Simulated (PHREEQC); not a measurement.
Part of a PHREEQC output (ion-association model, wateq4f.dat) (species under 1e-09 mol/kgw left out):

```
Initial solution 1.

-----------------------------Solution composition------------------------------

	Elements           Molality       Moles

	F                 1.371e-01   1.371e-01
	N(-3)             4.540e-02   4.540e-02
	Si                2.200e-02   2.200e-02

----------------------------Description of solution----------------------------

                                       pH  =   3.031      Charge balance
                                       pe  =   4.000
                        Activity of water  =   0.999
                 Ionic strength (mol/kgw)  =   6.841e-02
                       Mass of water (kg)  =   1.000e+00
                 Total alkalinity (eq/kg)  =  -9.170e-02
                       Temperature (°C)  =  25.00
                  Electrical balance (eq)  =  -3.706e-11
 Percent error, 100*(Cat-|An|)/(Cat+|An|)  =  -0.00
                               Iterations  =  14
                                  Total H  = 1.111985e+02
                                  Total O  = 5.550659e+01

----------------------------Distribution of species----------------------------

                                               Log       Log       Log    mole V
   Species          Molality    Activity  Molality  Activity     Gamma  cm³/mol

   H+              1.107e-03   9.309e-04    -2.956    -3.031    -0.075      0.00
   H2O             5.551e+01   9.987e-01     1.744    -0.001     0.000     18.07
F             1.371e-01
   SiF6-2          2.191e-02   9.275e-03    -1.659    -2.033    -0.373     (0)
   HF              2.889e-03   2.935e-03    -2.539    -2.532     0.007     (0)
   F-              2.662e-03   2.102e-03    -2.575    -2.677    -0.103     (0)
   HF2-            2.998e-05   2.367e-05    -4.523    -4.626    -0.103     (0)
   H2F2            2.210e-05   2.245e-05    -4.656    -4.649     0.007     (0)
N(-3)         4.540e-02
   NH4+            4.540e-02   3.646e-02    -1.343    -1.438    -0.095     (0)
   NH3             2.232e-08   2.232e-08    -7.651    -7.651     0.000     (0)
Si            2.200e-02
   SiF6-2          2.191e-02   9.275e-03    -1.659    -2.033    -0.373     (0)
   H4SiO4          9.259e-05   9.406e-05    -4.033    -4.027     0.007     (0)

------------------------------Saturation indices-------------------------------

  Phase               SI** log IAP   log K(298 K,   1 atm)

  Chalcedony       -0.47     -4.03   -3.55  SiO2
  Cristobalite     -0.44     -4.03   -3.59  SiO2
  H2(g)           -14.06    -17.21   -3.15  H2
  H2O(g)           -1.51     -0.00    1.51  H2O
  NH3(g)           -9.42     -7.65    1.77  NH3
  O2(g)           -55.06    -57.96   -2.89  O2
  Quartz           -0.05     -4.03   -3.98  SiO2
  Silicagel        -1.01     -4.03   -3.02  SiO2
  SiO2(a)          -1.31     -4.03   -2.71  SiO2

**For a gas, SI = log10(fugacity). Fugacity = pressure * phi / 1 atm.
  For ideal gases, phi = 1.
```

What share of the F does its main species hold, and what mean charge does dissolved F carry?

SiF6-2 holds 96 % of the F; over all its species the charge per F is -0.34.

Precipitation was switched off in this run. SiF6-2 is the database's only silicon fluoride. Rows of some solids may be left out of the saturation table. The pe isn't typed and stays at its default of 4, so the indices of metals, sulfur and redox gases mean little.
